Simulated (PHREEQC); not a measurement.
Part of a PHREEQC output (ion-association model, phreeqc.dat) (species under 1e-09 mol/kgw left out):

```
Initial solution 1.

-----------------------------Solution composition------------------------------

	Elements           Molality       Moles

	Cl                1.200e-02   1.200e-02
	N(5)              1.420e-01   1.420e-01
	Na                1.220e-01   1.220e-01
	Zn                1.600e-02   1.600e-02

----------------------------Description of solution----------------------------

                                       pH  =   5.376      Charge balance
                                       pe  =   4.000
    Specific Conductance (µS/cm,  40°C)  = 20032
                        Density (g/cm³)  =   1.00104
                               Volume (L)  =   1.01203
                        Activity of water  =   0.995
                 Ionic strength (mol/kgw)  =   1.694e-01
                       Mass of water (kg)  =   1.000e+00
                 Total alkalinity (eq/kg)  =   1.033e-13
                       Temperature (°C)  =  40.00
                  Electrical balance (eq)  =   1.253e-11
 Percent error, 100*(Cat-|An|)/(Cat+|An|)  =   0.00
                               Iterations  =   6
                                  Total H  = 1.110124e+02
                                  Total O  = 5.593222e+01

----------------------------Distribution of species----------------------------

                                               Log       Log       Log    mole V
   Species          Molality    Activity  Molality  Activity     Gamma  cm³/mol

   H+              5.259e-06   4.207e-06    -5.279    -5.376    -0.097      0.00
   OH-             9.694e-09   6.925e-09    -8.013    -8.160    -0.146     -3.19
   H2O             5.551e+01   9.950e-01     1.744    -0.002     0.000     18.16
Cl            1.200e-02
   Cl-             1.171e-02   8.456e-03    -1.931    -2.073    -0.141     18.68
   ZnCl+           2.839e-04   2.058e-04    -3.547    -3.686    -0.140     -2.26
   ZnCl2           1.856e-06   1.930e-06    -5.731    -5.714     0.017     77.90
   ZnOHCl          3.068e-07   3.191e-07    -6.513    -6.496     0.017     (0)
   ZnCl3-          2.752e-08   1.995e-08    -7.560    -7.700    -0.140     17.16
N(5)          1.420e-01
   NO3-            1.420e-01   9.980e-02    -0.848    -1.001    -0.153     31.03
Na            1.220e-01
   Na+             1.220e-01   9.154e-02    -0.914    -1.038    -0.125     -0.36
Zn            1.600e-02
   Zn+2            1.571e-02   4.818e-03    -1.804    -2.317    -0.513    -25.33
   ZnCl+           2.839e-04   2.058e-04    -3.547    -3.686    -0.140     -2.26
   ZnOH+           4.936e-06   3.691e-06    -5.307    -5.433    -0.126     (0)
   ZnCl2           1.856e-06   1.930e-06    -5.731    -5.714     0.017     77.90
   ZnOHCl          3.068e-07   3.191e-07    -6.513    -6.496     0.017     (0)
   ZnCl3-          2.752e-08   1.995e-08    -7.560    -7.700    -0.140     17.16
   Zn(OH)2         3.263e-09   3.393e-09    -8.486    -8.469     0.017     (0)

------------------------------Saturation indices-------------------------------

  Phase               SI** log IAP   log K(313 K,   1 atm)

  H2(g)           -18.84    -21.96   -3.13  H2
  H2O(g)           -1.14     -0.00    1.14  H2O
  Halite           -4.69     -3.11    1.58  NaCl
  O2(g)           -40.86    -43.85   -2.98  O2
  Zn(OH)2(e)       -3.07      8.43   11.50  Zn(OH)2

**For a gas, SI = log10(fugacity). Fugacity = pressure * phi / 1 atm.
  For ideal gases, phi = 1.
```

Problem. What share of the Cl does its main species hold, and what mean charge does dissolved Cl carry?

Solution. Cl- holds 98 % of the Cl; over all its species the charge per Cl is -0.95.

No solid was allowed to form. Species that the database lacks are ignored. At this temperature some constants are extrapolated from 25 °C, and those without enthalpy data are left unchanged. Rows of some solids may be left out of the saturation table. The pe isn't typed and stays at its default of 4, so the indices of metals, sulfur and redox gases mean little. Solids whose constants lack an enthalpy keep their 25 °C log K in the table.
